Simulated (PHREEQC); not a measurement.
Part of a PHREEQC output (Pitzer model, pitzer.dat) (species under 1e-09 mol/kgw left out):

```
Initial solution 1.

-----------------------------Solution composition------------------------------

	Elements           Molality       Moles

	C(4)              1.100e-02   1.100e-02
	K                 2.240e-02   2.240e-02
	Na                7.500e-04   7.500e-04
	Si                2.000e-04   2.000e-04

----------------------------Description of solution----------------------------

                                       pH  =  11.377      Charge balance
                                       pe  =   4.000
    Specific Conductance (µS/cm,  18°C)  = 2525
                        Density (g/cm³)  =   1.00002
                               Volume (L)  =   1.00158
                        Activity of water  =   0.999
                 Ionic strength (mol/kgw)  =   3.347e-02
                       Mass of water (kg)  =   1.000e+00
                 Total alkalinity (eq/kg)  =   2.315e-02
                       Total CO2 (mol/kg)  =   1.100e-02
                       Temperature (°C)  =  18.00
                  Electrical balance (eq)  =   8.847e-15
 Percent error, 100*(Cat-|An|)/(Cat+|An|)  =   0.00
                               Iterations  =  13
                         Gamma iterations  =   3
                      Osmotic coefficient  =   0.90722
                         Density of water  =   0.99859
                                  Total H  = 1.110153e+02
                                  Total O  = 5.554165e+01

----------------------------Distribution of species----------------------------

                                                    MacInnes  MacInnes
                                MacInnes       Log       Log       Log    mole V
   Species          Molality    Activity  Molality  Activity     Gamma  cm³/mol

   OH-             1.631e-03   1.387e-03    -2.788    -2.858    -0.071     -4.27
   H2O             5.551e+01   9.994e-01     1.744    -0.000     0.000     18.04
C(4)          1.100e-02
   CO3-2           1.032e-02   5.354e-03    -1.986    -2.271    -0.285     -4.06
   HCO3-           6.786e-04   5.726e-04    -3.168    -3.242    -0.074     24.34
   CO2             5.824e-09   5.838e-09    -8.235    -8.234     0.001     34.09
K             2.240e-02
   K+              2.240e-02   1.875e-02    -1.650    -1.727    -0.077      8.88
Na            7.500e-04
   Na+             7.500e-04   6.273e-04    -3.125    -3.203    -0.078     -1.67
Si            2.000e-04
   H3SiO4-         1.909e-04   1.591e-04    -3.719    -3.798    -0.079     27.90
   H4SiO4          5.835e-06   5.843e-06    -5.234    -5.233     0.001     52.73
   H2SiO4-2        3.276e-06   1.604e-06    -5.485    -5.795    -0.310     (0)

------------------------------Saturation indices-------------------------------

  Phase               SI** log IAP   log K(291 K,   1 atm)

  Chalcedony       -1.60     -5.23   -3.63  SiO2
  CO2(g)           -6.85     -8.23   -1.38  CO2
  H2O(g)           -1.69     -0.00    1.69  H2O
  Kalicinite       -5.44    -15.38   -9.94  KHCO3
  Nahcolite        -6.11    -16.85  -10.74  NaHCO3
  Natron           -7.85     -8.68   -0.82  Na2CO3:10H2O
  Quartz           -1.15     -5.23   -4.09  SiO2
  SiO2(a)          -2.51     -5.23   -2.72  SiO2
  Trona           -14.14    -25.53  -11.38  Na3H(CO3)2:2H2O

**For a gas, SI = log10(fugacity). Fugacity = pressure * phi / 1 atm.
  For ideal gases, phi = 1.
```

Problem. What share of the Si does its main species hold, and what mean charge does dissolved Si carry?

Solution. H3SiO4- holds 95 % of the Si; over all its species the charge per Si is -0.99.

No solid was allowed to form. Rows of some solids may be left out of the saturation table. The pe isn't typed and stays at its default of 4, so the indices of metals, sulfur and redox gases mean little. Solids whose constants lack an enthalpy keep their 25 °C log K in the table.
